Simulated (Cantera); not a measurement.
Input (Python, Cantera) and output of one run.

```python
import numpy as np
import cantera as ct

gas_names = [...]  # 47 gases of nasa_gas.yaml made of Cl, H, N, O, Si
cond_names = """
    H2O(s) H2O(L) NH4CL(a) NH4CL(b) Si(cr) Si(L) SiO2(Lqz) SiO2(hqz) SiO2(L) Si2N2O(s) Si3N4(a)
""".split()


# ... load() reads the species with a 1 bar reference pressure and builds the phases ...
atoms = {
    'SiCl4': {'Si': 1, 'CL': 4},
    'NO': {'N': 1, 'O': 1},
    'H2': {'H': 2},
}
top_T = {'Si2N2O(s)': 2100, 'Si3N4(a)': 2400}  # K; cautious upper limits of use, not melting points


# ... equilibrate(T, P, feed) seeds the gas with the atoms and calls Mixture.equilibrate('TP', solver="vcs", rtol=1e-11, max_steps=5000) ...
results = []
P = 18  # Pa
for T in [1275, 1325, 1375, 1425, 1475, 1525, 1575, 1625, 1675, 1725, 1775, 1825, 1875, 1925]:
    for m in [1.3, 1.5, 1.7, 2, 2.3, 2.6, 3, 3.5, 4, 4.7, 5.4, 6.2]:
        feed = {'SiCl4': 1, 'NO': 0.25, 'H2': m}  # mol
        mix = equilibrate(T, P, feed)
        results.append((T, P, feed, dict(zip(mix.species_names, mix.species_moles))))

for T, P, feed, n in results:
    print(f"{T:7g} {feed['H2']:10.4g}  " + (" + ".join(c for c in cond_names if n.get(c, 0) > 1e-12) or "gas only"))
```

Output:

```
   1275        1.3  SiO2(hqz) + Si2N2O(s)
   1275        1.5  SiO2(hqz) + Si2N2O(s)
   1275        1.7  SiO2(hqz) + Si2N2O(s)
   1275          2  SiO2(hqz) + Si2N2O(s)
   1275        2.3  SiO2(hqz) + Si2N2O(s)
   1275        2.6  SiO2(hqz) + Si2N2O(s)
   1275          3  SiO2(hqz) + Si2N2O(s)
   1275        3.5  SiO2(hqz) + Si2N2O(s)
   1275          4  SiO2(hqz) + Si2N2O(s)
   1275        4.7  SiO2(hqz) + Si2N2O(s)
   1275        5.4  SiO2(hqz) + Si2N2O(s)
   1275        6.2  SiO2(hqz) + Si2N2O(s)
   1325        1.3  SiO2(hqz) + Si2N2O(s)
   1325        1.5  SiO2(hqz) + Si2N2O(s)
   1325        1.7  SiO2(hqz) + Si2N2O(s)
   1325          2  SiO2(hqz) + Si2N2O(s)
   1325        2.3  SiO2(hqz) + Si2N2O(s)
   1325        2.6  SiO2(hqz) + Si2N2O(s)
   1325          3  SiO2(hqz) + Si2N2O(s)
   1325        3.5  SiO2(hqz) + Si2N2O(s)
   1325          4  Si2N2O(s)
   1325        4.7  Si2N2O(s)
   1325        5.4  Si2N2O(s)
   1325        6.2  Si2N2O(s)
   1375        1.3  SiO2(hqz) + Si2N2O(s)
   1375        1.5  SiO2(hqz) + Si2N2O(s)
   1375        1.7  SiO2(hqz) + Si2N2O(s)
   1375          2  SiO2(hqz) + Si2N2O(s)
   1375        2.3  Si2N2O(s)
   1375        2.6  Si2N2O(s)
   1375          3  Si2N2O(s)
   1375        3.5  Si2N2O(s)
   1375          4  Si2N2O(s)
   1375        4.7  Si2N2O(s)
   1375        5.4  Si2N2O(s)
   1375        6.2  Si2N2O(s)
   1425        1.3  SiO2(hqz)
   1425        1.5  gas only
   1425        1.7  gas only
   1425          2  Si2N2O(s)
   1425        2.3  Si2N2O(s)
   1425        2.6  Si2N2O(s)
   1425          3  Si2N2O(s)
   1425        3.5  Si2N2O(s)
   1425          4  Si2N2O(s)
   1425        4.7  Si2N2O(s)
   1425        5.4  Si2N2O(s)
   1425        6.2  Si2N2O(s)
   1475        1.3  gas only
   1475        1.5  gas only
   1475        1.7  gas only
   1475          2  gas only
   1475        2.3  gas only
   1475        2.6  gas only
   1475          3  gas only
   1475        3.5  gas only
   1475          4  gas only
   1475        4.7  gas only
   1475        5.4  gas only
   1475        6.2  gas only
   1525        1.3  gas only
   1525        1.5  gas only
   1525        1.7  gas only
   1525          2  gas only
   1525        2.3  gas only
   1525        2.6  gas only
   1525          3  gas only
   1525        3.5  gas only
   1525          4  gas only
   1525        4.7  gas only
   1525        5.4  gas only
   1525        6.2  gas only
   1575        1.3  gas only
   1575        1.5  gas only
   1575        1.7  gas only
   1575          2  gas only
   1575        2.3  gas only
   1575        2.6  gas only
   1575          3  gas only
   1575        3.5  gas only
   1575          4  gas only
   1575        4.7  gas only
   1575        5.4  gas only
   1575        6.2  gas only
   1625        1.3  gas only
   1625        1.5  gas only
   1625        1.7  gas only
   1625          2  gas only
   1625        2.3  gas only
   1625        2.6  gas only
   1625          3  gas only
   1625        3.5  gas only
   1625          4  gas only
   1625        4.7  gas only
   1625        5.4  gas only
   1625        6.2  gas only
   1675        1.3  gas only
   1675        1.5  gas only
   1675        1.7  gas only
   1675          2  gas only
   1675        2.3  gas only
   1675        2.6  gas only
   1675          3  gas only
   1675        3.5  gas only
   1675          4  gas only
   1675        4.7  gas only
   1675        5.4  gas only
   1675        6.2  gas only
   1725        1.3  gas only
   1725        1.5  gas only
   1725        1.7  gas only
   1725          2  gas only
   1725        2.3  gas only
   1725        2.6  gas only
   1725          3  gas only
   1725        3.5  gas only
   1725          4  gas only
   1725        4.7  gas only
   1725        5.4  gas only
   1725        6.2  gas only
   1775        1.3  gas only
   1775        1.5  gas only
   1775        1.7  gas only
   1775          2  gas only
   1775        2.3  gas only
   1775        2.6  gas only
   1775          3  gas only
   1775        3.5  gas only
   1775          4  gas only
   1775        4.7  gas only
   1775        5.4  gas only
   1775        6.2  gas only
   1825        1.3  gas only
   1825        1.5  gas only
   1825        1.7  gas only
   1825          2  gas only
   1825        2.3  gas only
   1825        2.6  gas only
   1825          3  gas only
   1825        3.5  gas only
   1825          4  gas only
   1825        4.7  gas only
   1825        5.4  gas only
   1825        6.2  gas only
   1875        1.3  gas only
   1875        1.5  gas only
   1875        1.7  gas only
   1875          2  gas only
   1875        2.3  gas only
   1875        2.6  gas only
   1875          3  gas only
   1875        3.5  gas only
   1875          4  gas only
   1875        4.7  gas only
   1875        5.4  gas only
   1875        6.2  gas only
   1925        1.3  gas only
   1925        1.5  gas only
   1925        1.7  gas only
   1925          2  gas only
   1925        2.3  gas only
   1925        2.6  gas only
   1925          3  gas only
   1925        3.5  gas only
   1925          4  gas only
   1925        4.7  gas only
   1925        5.4  gas only
   1925        6.2  gas only
```

Equilibrium computed with Cantera from the NASA thermochemical tables; the gas is ideal and each condensed phase is pure. Mutual solubility and eutectic melting of coexisting phases are not modelled. The tables' values for SiCl3 are old estimates. The tables hold silica as quartz up to 1696 K and as liquid above; real silica turns to tridymite and cristobalite and melts near 1996 K.
